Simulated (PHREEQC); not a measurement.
Part of a PHREEQC output (ion-association model, phreeqc.dat) (species under 1e-09 mol/kgw left out):

```
Initial solution 1.

-----------------------------Solution composition------------------------------

	Elements           Molality       Moles

	B                 1.400e-03   1.400e-03
	Cl                1.300e-01   1.300e-01
	K                 8.000e-04   8.000e-04
	Na                1.300e-01   1.300e-01
	P                 4.000e-04   4.000e-04

----------------------------Description of solution----------------------------

                                       pH  =   7.699      Charge balance
                                       pe  =   4.000
    Specific Conductance (µS/cm,  20°C)  = 11991
                        Density (g/cm³)  =   1.00368
                               Volume (L)  =   1.00406
                        Activity of water  =   0.996
                 Ionic strength (mol/kgw)  =   1.311e-01
                       Mass of water (kg)  =   1.000e+00
                 Total alkalinity (eq/kg)  =   4.000e-04
                       Temperature (°C)  =  20.00
                  Electrical balance (eq)  =   7.347e-14
 Percent error, 100*(Cat-|An|)/(Cat+|An|)  =   0.00
                               Iterations  =   6
                                  Total H  = 1.110170e+02
                                  Total O  = 5.551202e+01

----------------------------Distribution of species----------------------------

                                               Log       Log       Log    mole V
   Species          Molality    Activity  Molality  Activity     Gamma  cm³/mol

   OH-             4.592e-07   3.409e-07    -6.338    -6.467    -0.129     -3.89
   H+              2.451e-08   1.999e-08    -7.611    -7.699    -0.089      0.00
   H2O             5.551e+01   9.955e-01     1.744    -0.002     0.000     18.05
B             1.400e-03
   H3BO3           1.352e-03   1.394e-03    -2.869    -2.856     0.013     38.83
   H2BO3-          4.760e-05   3.656e-05    -4.322    -4.437    -0.115     (0)
Cl            1.300e-01
   Cl-             1.300e-01   9.731e-02    -0.886    -1.012    -0.126     18.20
K             8.000e-04
   K+              7.998e-04   5.965e-04    -3.097    -3.224    -0.127      9.10
   KHPO4-          1.687e-07   1.305e-07    -6.773    -6.884    -0.112     38.92
Na            1.300e-01
   Na+             1.300e-01   1.003e-01    -0.886    -0.999    -0.113     -1.31
   NaHPO4-         2.837e-05   2.194e-05    -4.547    -4.659    -0.112     42.40
P             4.000e-04
   HPO4-2          3.234e-04   1.122e-04    -3.490    -3.950    -0.460      8.04
   H2PO4-          4.806e-05   3.717e-05    -4.318    -4.430    -0.112     33.75
   NaHPO4-         2.837e-05   2.194e-05    -4.547    -4.659    -0.112     42.40
   KHPO4-          1.687e-07   1.305e-07    -6.773    -6.884    -0.112     38.92
   PO4-3           2.996e-08   2.285e-09    -7.523    -8.641    -1.118    -20.25

------------------------------Saturation indices-------------------------------

  Phase               SI** log IAP   log K(293 K,   1 atm)

  H2(g)           -23.44    -26.53   -3.09  H2
  H2O(g)           -1.64     -0.00    1.63  H2O
  Halite           -3.58     -2.01    1.57  NaCl
  O2(g)           -38.12    -40.97   -2.85  O2
  Sylvite          -5.11     -4.24    0.87  KCl

**For a gas, SI = log10(fugacity). Fugacity = pressure * phi / 1 atm.
  For ideal gases, phi = 1.
```

Question: What share of the P does its main species hold, and what mean charge does dissolved P carry?

Answer: HPO4-2 holds 81 % of the P; over all its species the charge per P is -1.81.

This is a speciation only: nothing precipitates in the calculation. Complexes and solids missing from the database can't appear. Rows of some solids may be left out of the saturation table. The pe isn't typed and stays at its default of 4, so the indices of metals, sulfur and redox gases mean little.
